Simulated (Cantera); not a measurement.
Cantera run, input and output.

```python
import numpy as np
import cantera as ct

gas = ct.Solution("gri30.yaml")
gas.TPX = 1800, 140000, {'CH4': 1, 'O2': 3.39, 'N2': 23}
reactor = ct.IdealGasReactor(gas, energy="on", clone=False)
net = ct.ReactorNet([reactor])
net.rtol, net.atol = 1e-08, 1e-16
show = ['CH4', 'O2', 'HO2', 'H2O2', 'HCO', 'CH2O']
times = np.geomspace(2e-06, 0.2, 16)

steps = ct.SolutionArray(gas, extra=["t"])
rows = []
print(f"{'t/s':>10s}{'T/K':>9s}{'P/Pa':>11s}" + "".join(f"{s:>11s}" for s in show))
for t in times:
    while net.time < t:
        t_next = net.step()
        steps.append(gas.state, t=t_next)
    rows.append([np.interp(t, steps.t, y) for y in (steps.T, steps.P, *steps(*show).X.T)])
    print(f"{t:10.3e}{rows[-1][0]:9.1f}{rows[-1][1]:11.4g}" + "".join(f"{x:11.3e}" for x in rows[-1][2:]))
rate = np.gradient(steps.T, steps.t)
print("integrator steps:", len(steps.t))
if steps.T.max() > steps.T[0] + 200:
    print(f"time of steepest temperature rise: {steps.t[rate.argmax()]:.4e} s")
gas.TPX = 1800, 140000, {'CH4': 1, 'O2': 3.39, 'N2': 23}
gas.equilibrate("UV")
print(f"equilibrium (UV): T = {gas.T:.1f} K  " + "  ".join(f"{s} {gas[s].X[0]:.3e}" for s in show))
```

Output:

```
       t/s      T/K       P/Pa        CH4         O2        HO2       H2O2        HCO       CH2O
 2.000e-06   1799.9    1.4e+05  3.650e-02  1.238e-01  9.815e-07  5.792e-09  1.462e-11  1.520e-07
 4.309e-06   1799.9    1.4e+05  3.648e-02  1.238e-01  2.075e-06  1.436e-08  9.304e-11  8.684e-07
 9.283e-06   1799.7    1.4e+05  3.644e-02  1.237e-01  4.280e-06  3.220e-08  6.155e-10  4.758e-06
 2.000e-05   1799.5    1.4e+05  3.632e-02  1.237e-01  8.377e-06  6.740e-08  5.036e-09  2.667e-05
 4.309e-05   1799.7    1.4e+05  3.579e-02  1.234e-01  1.711e-05  1.534e-07  6.984e-08  1.672e-04
 9.283e-05   1840.1  1.436e+05  2.781e-02  1.175e-01  1.397e-04  2.144e-06  7.694e-06  1.520e-03
 2.000e-04   2495.3  1.973e+05  8.653e-18  5.086e-02  5.182e-06  1.267e-07  6.928e-09  2.143e-11
 4.309e-04   2603.0  2.044e+05  5.574e-18  4.988e-02  6.024e-06  1.758e-07  2.114e-09  1.076e-11
 9.283e-04   2606.9  2.046e+05  5.362e-18  4.909e-02  6.047e-06  1.809e-07  1.898e-09  1.007e-11
 2.000e-03   2601.8  2.042e+05  5.263e-18  4.782e-02  5.860e-06  1.770e-07  1.845e-09  9.885e-12
 4.309e-03   2594.9  2.036e+05  5.132e-18  4.611e-02  5.612e-06  1.717e-07  1.776e-09  9.644e-12
 9.283e-03   2589.5  2.032e+05  5.032e-18  4.478e-02  5.422e-06  1.676e-07  1.725e-09  9.463e-12
 2.000e-02   2588.0   2.03e+05  5.004e-18  4.441e-02  5.369e-06  1.664e-07  1.711e-09  9.413e-12
 4.309e-02   2587.9   2.03e+05  5.003e-18  4.439e-02  5.367e-06  1.664e-07  1.710e-09  9.411e-12
 9.283e-02   2587.9   2.03e+05  5.003e-18  4.439e-02  5.367e-06  1.664e-07  1.710e-09  9.411e-12
 2.000e-01   2587.9   2.03e+05  5.003e-18  4.439e-02  5.367e-06  1.664e-07  1.710e-09  9.411e-12
integrator steps: 1636
time of steepest temperature rise: 1.1075e-04 s
equilibrium (UV): T = 2587.9 K  CH4 7.184e-18  O2 4.439e-02  HO2 5.367e-06  H2O2 1.664e-07  HCO 1.710e-09  CH2O 9.411e-12
```

Model: GRI-Mech 3.0 (53 species, 325 reactions), integrated in Cantera.
